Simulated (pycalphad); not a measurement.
Computed with pycalphad from the COST 507 light-alloy database (1999), at 1 atm. The data set is of 1999 and partly superseded. The system is extrapolated from its subsystems; higher-order compounds may be missing. Phase fractions are per mole of atoms. Kinetics are ignored, which matters at the lower temperatures.

Give the equilibrium state of Ti-0.79Mn-0.87Si (at.%) at 287 °C.


```
T = 560.00 K, P = 101325 Pa, N = 1 mol of atoms
G = -21400 J/mol, H = 5283 J/mol, S = 47.65 J/(mol K)  (SER reference)
chemical potentials (J/mol): Ti -19622, Mn -34294, Si -210671
phase             fraction      x(Ti)      x(Mn)      x(Si)
HCP_A3              0.9601     0.9971    0.00029     0.0026
SITI3               0.0246     0.7500       none     0.2500
ALPHA_TIMN          0.0152     0.5000     0.5000       none
```

Give the equilibrium state of Ti-0.79Mn-0.87Si (at.%) at 727 °C.


```
T = 1000.00 K, P = 101325 Pa, N = 1 mol of atoms
G = -46641 J/mol, H = 19228 J/mol, S = 65.87 J/(mol K)  (SER reference)
chemical potentials (J/mol): Ti -44852, Mn -70686, Si -226975
phase             fraction      x(Ti)      x(Mn)      x(Si)
HCP_A3              0.9235     0.9916     0.0039     0.0045
BCC_A2              0.0602     0.9211     0.0707     0.0081
SITI3               0.0163     0.7500       none     0.2500
```

Database names, with the compositions (at.%) that they take in these runs: SITI3: Ti 75 Si 25; ALPHA_TIMN: Ti 50 Mn 50. BCC_A2 is bcc; HCP_A3 is hcp. An entry "none" or "no" means that the model of the phase leaves that element out.
